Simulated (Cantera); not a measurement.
A perfectly stirred reactor is fed with 12.2 % C2H4, 21.4 % O2, 66.5 % N2, equivalence ratio 1.7, at 5.20 bar; it is adiabatic with a 498 K inlet, and is followed from long to short residence time, starting on the burning branch (τ in s: 0.11, 0.036, 0.012, 0.0041, 0.0014, 0.00046, 0.00015, 5.1e-05, 1.7e-05).

Detailed kinetics in Cantera: GRI-Mech 3.0 (53 species, 325 reactions). GRI-Mech 3.0 was tuned for natural gas; its chemistry of ethylene as a main component is partial and can be far from experiment.

x: mole fraction; the columns are a selection and need not sum to one.

| τ (s) | T (K) | x C2H4 | x O2 | x CO2 | x HCO | x CH3 | x CH4 |
|---|---|---|---|---|---|---|---|
| 0.11 | 2380 | 5.54e-7 | 1.19e-5 | 0.0395 | [?] | 4.42e-6 | 1.05e-5 |
| 0.036 | 2378 | 1.58e-6 | 2.65e-5 | 0.0395 | [?] | 1.17e-5 | 2.60e-5 |
| 0.012 | 2375 | 4.21e-6 | 6.30e-5 | 0.0397 | [?] | 2.80e-5 | 5.49e-5 |
| 0.0041 | 2370 | 1.06e-5 | 0.000148 | 0.0399 | [?] | 6.00e-5 | 0.000100 |
| 0.0014 | 2363 | 2.59e-5 | 0.000345 | 0.0402 | [?] | 0.000118 | 0.000164 |
| 0.00046 | 2351 | 6.47e-5 | 0.000816 | 0.0407 | [?] | 0.000218 | 0.000246 |
| 0.00015 | 2330 | 0.000165 | 0.00195 | 0.0410 | [?] | 0.000378 | 0.000349 |
| 5.1e-5 | 2291 | 0.000436 | 0.00464 | 0.0405 | [?] | 0.000620 | 0.000496 |
| 1.7e-5 | 2199 | 0.00142 | 0.0124 | 0.0366 | [?] | 0.00104 | 0.000816 |

Question: Fill in the missing entries.

Answer: 
- 0.11, x HCO: 3.19e-7
- 0.036, x HCO: 3.60e-7
- 0.012, x HCO: 4.49e-7
- 0.0041, x HCO: 6.34e-7
- 0.0014, x HCO: 1.05e-6
- 0.00046, x HCO: 2.08e-6
- 0.00015, x HCO: 4.64e-6
- 5.1e-5, x HCO: 1.08e-5
- 1.7e-5, x HCO: 2.81e-5
